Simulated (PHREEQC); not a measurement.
Consider water at 25 °C with 0.11 mol NiSO4, 0.024 mol KCl and 3.4e-05 mol HCl per kg of water. Closed to the air; pH follows from the charge balance.

Model: ion-association model, wateq4f.dat, run in PHREEQC.

Problem. Give the saturation index SI = log(IAP/K) of Ni(OH)2 (Ni(OH)2), Morenosite (NiSO4:7H2O), before anything precipitates. Which could form?

Solution. Ni(OH)2 -2.57; Morenosite -1.22. All of them are undersaturated. (pH 4.99.)
